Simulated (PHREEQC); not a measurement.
PHREEQC input (ion-association model, wateq4f.dat):

```
SOLUTION 1
  temp 85
  units mmol/kgw
  pH 7 charge
  B 17
  F 68
  Cu(2) 8.5
  N(5) 18
  Cl 0.51
  Na 0.51
END
```

Output:

```
Initial solution 1.

-----------------------------Solution composition------------------------------

	Elements           Molality       Moles

	B                 1.700e-02   1.700e-02
	Cl                5.100e-04   5.100e-04
	Cu(2)             8.500e-03   8.500e-03
	F                 6.800e-02   6.800e-02
	N(5)              1.800e-02   1.800e-02
	Na                5.100e-04   5.100e-04

----------------------------Description of solution----------------------------

                                       pH  =   1.924      Charge balance
                                       pe  =   4.000
                        Activity of water  =   0.999
                 Ionic strength (mol/kgw)  =   3.987e-02
                       Mass of water (kg)  =   1.000e+00
                 Total alkalinity (eq/kg)  =  -6.900e-02
                       Temperature (°C)  =  85.00
                  Electrical balance (eq)  =   4.026e-12
 Percent error, 100*(Cat-|An|)/(Cat+|An|)  =   0.00
                               Iterations  =  10
                                  Total H  = 1.110603e+02
                                  Total O  = 5.557517e+01

----------------------------Distribution of species----------------------------

                                               Log       Log       Log    mole V
   Species          Molality    Activity  Molality  Activity     Gamma  cm³/mol

   H+              1.406e-02   1.192e-02    -1.852    -1.924    -0.072      0.00
   OH-             3.144e-11   2.536e-11   -10.503   -10.596    -0.093     (0)
   H2O             5.551e+01   9.987e-01     1.744    -0.001     0.000     18.60
B             1.700e-02
   BF4-            1.134e-02   9.037e-03    -1.945    -2.044    -0.099     (0)
   H3BO3           4.416e-03   4.457e-03    -2.355    -2.351     0.004     (0)
   BF3OH-          7.773e-04   6.193e-04    -3.109    -3.208    -0.099     (0)
   BF2(OH)2-       4.622e-04   3.683e-04    -3.335    -3.434    -0.099     (0)
   BF(OH)3-        1.204e-06   9.595e-07    -5.919    -6.018    -0.099     (0)
   H2BO3-          6.721e-10   5.354e-10    -9.173    -9.271    -0.099     (0)
Cl            5.100e-04
   Cl-             4.545e-04   3.672e-04    -3.342    -3.435    -0.093     (0)
   CuCl+           5.544e-05   4.498e-05    -4.256    -4.347    -0.091     (0)
   CuCl2           1.508e-08   1.522e-08    -7.822    -7.818     0.004     (0)
   CuCl3-          5.922e-14   4.804e-14   -13.228   -13.318    -0.091     (0)
   CuCl4-2         6.217e-19   2.810e-19   -18.206   -18.551    -0.345     (0)
Cu(2)         8.500e-03
   Cu+2            8.400e-03   3.945e-03    -2.076    -2.404    -0.328     (0)
   CuCl+           5.544e-05   4.498e-05    -4.256    -4.347    -0.091     (0)
   CuF+            4.467e-05   3.637e-05    -4.350    -4.439    -0.089     (0)
   CuCl2           1.508e-08   1.522e-08    -7.822    -7.818     0.004     (0)
   CuOH+           4.074e-09   3.305e-09    -8.390    -8.481    -0.091     (0)
   Cu2(OH)2+2      1.550e-09   6.811e-10    -8.810    -9.167    -0.357     (0)
   Cu(OH)2         5.734e-13   5.787e-13   -12.242   -12.238     0.004     (0)
   CuCl3-          5.922e-14   4.804e-14   -13.228   -13.318    -0.091     (0)
   CuCl4-2         6.217e-19   2.810e-19   -18.206   -18.551    -0.345     (0)
   Cu(OH)3-        3.589e-24   2.922e-24   -23.445   -23.534    -0.089     (0)
   Cu(OH)4-2       1.112e-34   4.885e-35   -33.954   -34.311    -0.357     (0)
F             6.800e-02
   HF              1.869e-02   1.887e-02    -1.728    -1.724     0.004     (0)
   BF4-            1.134e-02   9.037e-03    -1.945    -2.044    -0.099     (0)
   BF3OH-          7.773e-04   6.193e-04    -3.109    -3.208    -0.099     (0)
   BF2(OH)2-       4.622e-04   3.683e-04    -3.335    -3.434    -0.099     (0)
   F-              3.973e-04   3.205e-04    -3.401    -3.494    -0.093     (0)
   H2F2            8.474e-05   8.552e-05    -4.072    -4.068     0.004     (0)
   CuF+            4.467e-05   3.637e-05    -4.350    -4.439    -0.089     (0)
   HF2-            3.162e-05   2.550e-05    -4.500    -4.593    -0.093     (0)
   BF(OH)3-        1.204e-06   9.595e-07    -5.919    -6.018    -0.099     (0)
   NaF             7.613e-08   7.683e-08    -7.118    -7.114     0.004     (0)
H(0)          1.212e-15
   H2              6.059e-16   6.115e-16   -15.218   -15.214     0.004     (0)
N(5)          1.800e-02
   NO3-            1.800e-02   1.443e-02    -1.745    -1.841    -0.096     (0)
Na            5.100e-04
   Na+             5.099e-04   4.166e-04    -3.292    -3.380    -0.088     (0)
   NaF             7.613e-08   7.683e-08    -7.118    -7.114     0.004     (0)
O(0)          0.000e+00
   O2              0.000e+00   0.000e+00   -45.838   -45.834     0.004     (0)

------------------------------Saturation indices-------------------------------

  Phase               SI** log IAP   log K(358 K,   1 atm)

  Atacamite        -7.52     -2.47    5.04  Cu2(OH)3Cl
  Cu(OH)2          -5.32      1.44    6.77  Cu(OH)2
  Cu2(OH)3NO3      -7.99     -0.88    7.11  Cu2(OH)3NO3
  CuF2             -7.14     -9.39   -2.26  CuF2
  CuF2:2H2O        -4.40     -9.39   -5.00  CuF2:2H2O
  H2(g)           -11.85    -15.21   -3.37  H2
  H2O(g)           -0.22     -0.00    0.22  H2O
  Halite           -8.51     -6.82    1.69  NaCl
  Melanothallite  -11.49     -9.27    2.22  CuCl2
  O2(g)           -42.72    -45.83   -3.11  O2
  Tenorite         -4.31      1.44    5.75  CuO

**For a gas, SI = log10(fugacity). Fugacity = pressure * phi / 1 atm.
  For ideal gases, phi = 1.
```

This is a speciation only: nothing precipitates in the calculation. Species that the database lacks are ignored. Away from 25 °C the constants follow the database's enthalpies or fits; those with neither stay at their 25 °C values. Real BF4- forms and hydrolyses slowly; the run takes it at equilibrium. Rows of some solids may be left out of the saturation table. The pe isn't typed and stays at its default of 4, so the indices of metals, sulfur and redox gases mean little. Solids whose constants lack an enthalpy keep their 25 °C log K in the table.
